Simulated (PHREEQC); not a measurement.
Dissolve 0.0042 mol CsF, 0.0002 mol (CH3)4NF and 0.053 mol (NH4)2HPO4 per kg of water at 25 °C. Closed to the air; pH follows from the charge balance.

Computed with PHREEQC (ion-association model, wateq4f.dat).

This is a speciation only: nothing precipitates in the calculation.

Task: What pH, ionic strength does the model give?

Result: pH 7.94; ionic strength 0.156 mol/kgw.

Task: In which forms is P present?

Result: HPO4-2 93 %, H2PO4- 7.3 % of the P.

Complexes and solids missing from the database can't appear. (CH3)4N+ isn't in the database: it is added as a free cation with an ion size of 4 Å. H3PO4, which wateq4f.dat lacks, is added to it with the constant of phreeqc.dat.
